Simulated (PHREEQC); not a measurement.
PHREEQC input (ion-association model, phreeqc.dat):

```
SOLUTION 1
  temp 25
  pressure 50
  units mol/kgw
  pH 7 charge
  S(6) 0.22
  Cu(2) 0.22
  Cl 0.00068
  K 0.00068
  C(4) 1 CO2(g) -3.5
END
```

Output (species under 1e-08 mol/kgw left out):

```
Initial solution 1.

-----------------------------Solution composition------------------------------

	Elements           Molality       Moles

	C(4)              1.161e-05   1.161e-05  Equilibrium with CO2(g)
	Cl                6.800e-04   6.800e-04
	Cu(2)             2.200e-01   2.200e-01
	K                 6.800e-04   6.800e-04
	S(6)              2.200e-01   2.200e-01

----------------------------Description of solution----------------------------

                                       pH  =   4.412      Charge balance
                                       pe  =   4.000
    Specific Conductance (µS/cm,  25°C)  = 15208
                        Density (g/cm³)  =   1.03374
                               Volume (L)  =   1.00139
                        Activity of water  =   0.994
                 Ionic strength (mol/kgw)  =   4.227e-01
                       Mass of water (kg)  =   1.000e+00
                 Total alkalinity (eq/kg)  =   1.177e-09
                       Total CO2 (mol/kg)  =   1.161e-05
                       Temperature (°C)  =  25.00
                           Pressure (atm)  = 50.00
                  Electrical balance (eq)  =   1.425e-09
 Percent error, 100*(Cat-|An|)/(Cat+|An|)  =   0.00
                               Iterations  =  10
                                  Total H  = 1.110128e+02
                                  Total O  = 5.638640e+01

----------------------------Distribution of species----------------------------

                                               Log       Log       Log    mole V
   Species          Molality    Activity  Molality  Activity     Gamma  cm³/mol

   H+              5.031e-05   3.876e-05    -4.298    -4.412    -0.113      0.00
   H2O             5.551e+01   9.944e-01     1.744    -0.002     0.000     18.03
C(4)          1.161e-05
   CO2             9.112e-06   1.004e-05    -5.040    -4.998     0.042     34.41
   CuHCO3+         2.301e-06   1.683e-06    -5.638    -5.774    -0.136     (0)
   HCO3-           1.720e-07   1.208e-07    -6.764    -6.918    -0.154     26.28
   CuCO3           1.979e-08   2.181e-08    -7.704    -7.661     0.042     (0)
Cl            6.800e-04
   Cl-             6.335e-04   4.194e-04    -3.198    -3.377    -0.179     18.66
   CuCl+           4.647e-05   3.081e-05    -4.333    -4.511    -0.178      1.50
Cu(2)         2.200e-01
   CuSO4           1.143e-01   1.260e-01    -0.942    -0.900     0.042     13.09
   Cu+2            1.054e-01   2.773e-02    -0.977    -1.557    -0.580    -25.05
   Cu2(OH)2+2      7.532e-05   2.153e-05    -4.123    -4.667    -0.544     (0)
   CuCl+           4.647e-05   3.081e-05    -4.333    -4.511    -0.178      1.50
   CuOH+           1.058e-05   7.015e-06    -4.976    -5.154    -0.178     (0)
   CuHCO3+         2.301e-06   1.683e-06    -5.638    -5.774    -0.136     (0)
   Cu(OH)2         3.537e-07   3.898e-07    -6.451    -6.409     0.042     (0)
   CuCO3           1.979e-08   2.181e-08    -7.704    -7.661     0.042     (0)
K             6.800e-04
   K+              5.913e-04   3.880e-04    -3.228    -3.411    -0.183      9.67
   KSO4-           8.875e-05   6.231e-05    -4.052    -4.205    -0.154     34.59
S(6)          2.200e-01
   CuSO4           1.143e-01   1.260e-01    -0.942    -0.900     0.042     13.09
   SO4-2           1.055e-01   2.324e-02    -0.977    -1.634    -0.657     16.59
   HSO4-           1.141e-04   8.346e-05    -3.943    -4.079    -0.136     40.71
   KSO4-           8.875e-05   6.231e-05    -4.052    -4.205    -0.154     34.59

------------------------------Saturation indices-------------------------------

  Phase               SI** log IAP   log K(298 K,  50 atm)

  CO2(g)           -3.50     -5.00   -1.50  CO2	 Pressure   0.0 atm, phi 1.000
  H2(g)           -16.87    -20.00   -3.13  H2
  H2O(g)           -1.49     -0.00    1.49  H2O
  O2(g)           -49.51    -52.43   -2.92  O2
  Sylvite          -7.70     -6.79    0.91  KCl

**For a gas, SI = log10(fugacity). Fugacity = pressure * phi / 1 atm.
  For ideal gases, phi = 1.
```

Precipitation was switched off in this run. Complexes and solids missing from the database can't appear. Under pressure, the constants of complexes without a molar volume in the database are unreliable. Rows of some solids may be left out of the saturation table. The pe isn't typed and stays at its default of 4, so the indices of metals, sulfur and redox gases mean little. Solids without a molar volume get a wrong pressure term in the table.
